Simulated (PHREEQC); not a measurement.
Synthetic water in mmol/kgw, 25 °C, pH 2.92, pe 10:

| constituent | mmol/kgw |
|---|---|
| Na | 56.3 |
| K | 14.7 |
| Ca | 18.6 |
| Mg | 5.08 |
| Cl | 19.3 |
| S(6) | 50.4 |
| Cd | 0.864 |

Valence states are taken as typed.

Computed with PHREEQC (ion-association model, phreeqc.dat).

Problem. Give the saturation index SI = log(IAP/K) of Gypsum (CaSO4:2H2O), Sylvite (KCl), Halite (NaCl), before anything precipitates. Which could form?

Solution. Gypsum +0.22; Sylvite -4.75; Halite -4.81. Supersaturated: Gypsum. (pH 2.92.)

A positive SI says that a solid can form, not how fast.
